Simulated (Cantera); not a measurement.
Standard-state values (1 bar) from the NASA 1993 polynomials, evaluated with Cantera. Values are per mole of reaction as written; species without (g) are pure solids or liquids, kept so even where they would boil at 1 bar. VO: taken at fixed stoichiometry.

V2O4 = O2(g) + 2 VO, with ΔH° = 563.6 kJ and ΔS° = 179.8 J/K at 300 K.

Question: How far is the shortcut ΔG° ≈ ΔH°(300 K) − T·ΔS°(300 K) from the full temperature-dependent value at 1698, 1748, 1798, 1848, 1898, 1948, 1998, 2048, 2098, 2148, 2198 K?

Answer: 
```json
[
 {"T (K)": "1698", "shortcut (kJ)": "258.4", "full (kJ)": "302.8", "difference (kJ)": "-44.4", "difference in log10 K": "1.37", "condensed phases": "V2O4(s), VO(s)"},
 {"T (K)": "1748", "shortcut (kJ)": "249.4", "full (kJ)": "295.5", "difference (kJ)": "-46.1", "difference in log10 K": "1.38", "condensed phases": "V2O4(s), VO(s)"},
 {"T (K)": "1798", "shortcut (kJ)": "240.4", "full (kJ)": "288.2", "difference (kJ)": "-47.8", "difference in log10 K": "1.39", "condensed phases": "V2O4(s), VO(s)"},
 {"T (K)": "1848", "shortcut (kJ)": "231.4", "full (kJ)": "282.9", "difference (kJ)": "-51.5", "difference in log10 K": "1.45", "condensed phases": "V2O4(l), VO(s)"},
 {"T (K)": "1898", "shortcut (kJ)": "222.4", "full (kJ)": "278.7", "difference (kJ)": "-56.3", "difference in log10 K": "1.55", "condensed phases": "V2O4(l), VO(s)"},
 {"T (K)": "1948", "shortcut (kJ)": "213.4", "full (kJ)": "274.6", "difference (kJ)": "-61.2", "difference in log10 K": "1.64", "condensed phases": "V2O4(l), VO(s)"},
 {"T (K)": "1998", "shortcut (kJ)": "204.4", "full (kJ)": "270.5", "difference (kJ)": "-66.1", "difference in log10 K": "1.73", "condensed phases": "V2O4(l), VO(s)"},
 {"T (K)": "2048", "shortcut (kJ)": "195.4", "full (kJ)": "266.4", "difference (kJ)": "-71.0", "difference in log10 K": "1.81", "condensed phases": "V2O4(l), VO(s)"},
 {"T (K)": "2098", "shortcut (kJ)": "186.4", "full (kJ)": "260.5", "difference (kJ)": "-74.1", "difference in log10 K": "1.84", "condensed phases": "V2O4(l), VO(l)"},
 {"T (K)": "2148", "shortcut (kJ)": "177.5", "full (kJ)": "253.9", "difference (kJ)": "-76.5", "difference in log10 K": "1.86", "condensed phases": "V2O4(l), VO(l)"},
 {"T (K)": "2198", "shortcut (kJ)": "168.5", "full (kJ)": "247.4", "difference (kJ)": "-78.9", "difference in log10 K": "1.88", "condensed phases": "V2O4(l), VO(l)"}
]
```
The shortcut ignores heat capacities and the phase changes listed.
